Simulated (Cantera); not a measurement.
Standard-state values (1 bar) from the NASA 1993 polynomials, evaluated with Cantera. Values are per mole of reaction as written; species without (g) are pure solids or liquids, kept so even where they would boil at 1 bar.

BCl3(g) + 4 NH3(g) = 3 NH4Cl + BN, with ΔH° = -607.7 kJ and ΔS° = -761.1 J/K at 300 K.

### Question
How far is the shortcut ΔG° ≈ ΔH°(300 K) − T·ΔS°(300 K) from the full temperature-dependent value at 425, 475, 525, 575, 625 K?

### Answer
| T (K) | shortcut (kJ) | full (kJ) | difference (kJ) | difference in log10 K |
|---|---|---|---|---|
| 425 | -284.3 | -286.4 | 2.1 | -0.25 |
| 475 | -246.2 | -250.8 | 4.5 | -0.50 |
| 525 | -208.2 | -216.4 | 8.3 | -0.82 |
| 575 | -170.1 | -182.4 | 12.3 | -1.12 |
| 625 | -132.1 | -148.8 | 16.7 | -1.39 |
The shortcut ignores the heat-capacity change of the reaction.
